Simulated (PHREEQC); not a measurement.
Part of a PHREEQC output (ion-association model, phreeqc.dat) (species under 1e-09 mol/kgw left out):

```
Initial solution 1.

-----------------------------Solution composition------------------------------

	Elements           Molality       Moles

	Br                4.800e-02   4.800e-02
	Cl                5.200e-02   5.200e-02
	Fe(3)             1.400e-02   1.400e-02
	K                 1.000e-02   1.000e-02

----------------------------Description of solution----------------------------

                                       pH  =   1.400      Charge balance
                                       pe  =   4.000
    Specific Conductance (µS/cm,  25°C)  = 20506
                        Density (g/cm³)  =   1.00179
                               Volume (L)  =   1.00512
                        Activity of water  =   0.997
                 Ionic strength (mol/kgw)  =   1.265e-01
                       Mass of water (kg)  =   1.000e+00
                 Total alkalinity (eq/kg)  =  -7.600e-02
                       Temperature (°C)  =  25.00
                  Electrical balance (eq)  =   9.155e-16
 Percent error, 100*(Cat-|An|)/(Cat+|An|)  =   0.00
                               Iterations  =  12
                                  Total H  = 1.110621e+02
                                  Total O  = 5.550705e+01

----------------------------Distribution of species----------------------------

                                               Log       Log       Log    mole V
   Species          Molality    Activity  Molality  Activity     Gamma  cm³/mol

   H+              4.883e-02   3.983e-02    -1.311    -1.400    -0.088      0.00
   H2O             5.551e+01   9.971e-01     1.744    -0.001     0.000     18.07
Br            4.800e-02
   Br-             4.800e-02   3.523e-02    -1.319    -1.453    -0.134     24.85
Cl            5.200e-02
   Cl-             4.716e-02   3.534e-02    -1.326    -1.452    -0.125     18.37
   FeCl+2          4.235e-03   1.475e-03    -2.373    -2.831    -0.458     (0)
   FeCl2+          3.031e-04   2.329e-04    -3.518    -3.633    -0.115     (0)
   FeCl3           7.994e-07   8.231e-07    -6.097    -6.085     0.013     (0)
Fe(3)         1.400e-02
   Fe+3            8.635e-03   1.382e-03    -2.064    -2.860    -0.796     (0)
   FeCl+2          4.235e-03   1.475e-03    -2.373    -2.831    -0.458     (0)
   FeOH+2          6.412e-04   2.233e-04    -3.193    -3.651    -0.458     (0)
   FeCl2+          3.031e-04   2.329e-04    -3.518    -3.633    -0.115     (0)
   Fe2(OH)2+4      9.102e-05   1.343e-06    -4.041    -5.872    -1.831     (0)
   Fe(OH)2+        2.392e-06   1.851e-06    -5.621    -5.733    -0.111     (0)
   FeCl3           7.994e-07   8.231e-07    -6.097    -6.085     0.013     (0)
   Fe3(OH)4+5      3.773e-07   5.193e-10    -6.423    -9.285    -2.861     (0)
K             1.000e-02
   K+              1.000e-02   7.467e-03    -2.000    -2.127    -0.127      9.27

------------------------------Saturation indices-------------------------------

  Phase               SI** log IAP   log K(298 K,   1 atm)

  Fe(OH)3(a)       -3.56      1.34    4.89  Fe(OH)3
  Goethite          2.34      1.34   -1.00  FeOOH
  H2(g)           -10.85    -13.95   -3.10  H2
  H2O(g)           -1.50     -0.00    1.50  H2O
  Hematite          6.68      2.68   -4.01  Fe2O3
  O2(g)           -61.59    -64.48   -2.89  O2
  Sylvite          -4.48     -3.58    0.90  KCl

**For a gas, SI = log10(fugacity). Fugacity = pressure * phi / 1 atm.
  For ideal gases, phi = 1.
```

Problem. What share of the Cl does its main species hold, and what mean charge does dissolved Cl carry?

Solution. Cl- holds 91 % of the Cl; over all its species the charge per Cl is -0.74.

No solid was allowed to form. Examples of supersaturated solids here: Hematite (slow to form), Goethite (slow to form). Others may be too. Species that the database lacks are ignored. Rows of some solids may be left out of the saturation table. The pe isn't typed and stays at its default of 4, so the indices of metals, sulfur and redox gases mean little. The printed conductance leaves out ions that have no diffusion coefficient in the database.
